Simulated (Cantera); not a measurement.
Cantera with NASA thermochemical tables; ideal gases at 1 bar, condensed phases pure. Values are per mole of reaction as written; species without (g) are pure solids or liquids, kept so even where they would boil at 1 bar.

Q: Between 300 and 800 K, where is each reaction favourable under standard conditions?
- N(g) + HgO ⇌ NO(g) + Hg

A: 
- N(g) + HgO ⇌ NO(g) + Hg: ΔG° is -310 kJ at 300 K and -338 kJ at 800 K; it stays negative (K > 1). ΔH° is -298 kJ and ΔS° 50 J/K at 800 K.
